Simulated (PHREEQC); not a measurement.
Part of a PHREEQC output (ion-association model, phreeqc.dat) (species under 1e-09 mol/kgw left out):

```
Initial solution 1.

-----------------------------Solution composition------------------------------

	Elements           Molality       Moles

	Cl                1.795e-02   1.795e-02
	K                 9.500e-04   9.500e-04
	Na                1.700e-02   1.700e-02
	S(6)              5.500e-04   5.500e-04

----------------------------Description of solution----------------------------

                                       pH  =   3.020      Charge balance
                                       pe  =   4.000
    Specific Conductance (µS/cm,  20°C)  = 2213
                        Density (g/cm³)  =   0.99901
                               Volume (L)  =   1.00211
                        Activity of water  =   0.999
                 Ionic strength (mol/kgw)  =   1.949e-02
                       Mass of water (kg)  =   1.000e+00
                 Total alkalinity (eq/kg)  =  -1.100e-03
                       Temperature (°C)  =  20.00
                  Electrical balance (eq)  =  -2.944e-12
 Percent error, 100*(Cat-|An|)/(Cat+|An|)  =  -0.00
                               Iterations  =   5
                                  Total H  = 1.110135e+02
                                  Total O  = 5.550842e+01

----------------------------Distribution of species----------------------------

                                               Log       Log       Log    mole V
   Species          Molality    Activity  Molality  Activity     Gamma  cm³/mol

   H+              1.072e-03   9.555e-04    -2.970    -3.020    -0.050      0.00
   H2O             5.551e+01   9.994e-01     1.744    -0.000     0.000     18.05
Cl            1.795e-02
   Cl-             1.795e-02   1.563e-02    -1.746    -1.806    -0.060     18.00
K             9.500e-04
   K+              9.482e-04   8.248e-04    -3.023    -3.084    -0.061      8.93
   KSO4-           1.763e-06   1.548e-06    -5.754    -5.810    -0.057     34.06
Na            1.700e-02
   Na+             1.698e-02   1.486e-02    -1.770    -1.828    -0.058     -1.60
   NaSO4-          2.397e-05   2.104e-05    -4.620    -4.677    -0.057     14.79
S(6)          5.500e-04
   SO4-2           4.964e-04   2.918e-04    -3.304    -3.535    -0.231     14.19
   HSO4-           2.791e-05   2.436e-05    -4.554    -4.613    -0.059     40.00
   NaSO4-          2.397e-05   2.104e-05    -4.620    -4.677    -0.057     14.79
   KSO4-           1.763e-06   1.548e-06    -5.754    -5.810    -0.057     34.06

------------------------------Saturation indices-------------------------------

  Phase               SI** log IAP   log K(293 K,   1 atm)

  H2(g)           -14.08    -17.17   -3.09  H2
  H2O(g)           -1.63     -0.00    1.63  H2O
  Halite           -5.20     -3.63    1.57  NaCl
  O2(g)           -56.83    -59.69   -2.85  O2
  Sylvite          -5.76     -4.89    0.87  KCl

**For a gas, SI = log10(fugacity). Fugacity = pressure * phi / 1 atm.
  For ideal gases, phi = 1.
```

Problem. What share of the S does its main species hold, and what mean charge does dissolved S carry?

Solution. SO4-2 holds 90 % of the S; over all its species the charge per S is -1.90.

Precipitation was switched off in this run. Complexes and solids missing from the database can't appear. Rows of some solids may be left out of the saturation table. The pe isn't typed and stays at its default of 4, so the indices of metals, sulfur and redox gases mean little.
